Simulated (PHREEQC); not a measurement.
Model water analysis in mg/L, 8.4 °C, pH 1.97, pe 10.4:

```csv
constituent,mg/L
Na,71
K,15.5
Ca,58.4
Mg,27.2
Cl,95.6
S(6) as SO4,1310
Ba,2.75
B,0.0322
Pb,1
```

Valence states are taken as typed.

Model: ion-association model, wateq4f.dat, run in PHREEQC.

This is a speciation only: nothing precipitates in the calculation.

Problem. Order these Ca species by the share of Ca that they hold, largest first: Ca+2, CaHSO4+, CaSO4.

Solution. Ca+2 (69 %), CaSO4 (29 %), CaHSO4+ (1.8 %)

The pH is 1.97 and the ionic strength 0.0325 mol/kgw. Examples of supersaturated solids here: Barite. Others may be too. Constants without temperature data keep their 25 °C values here.
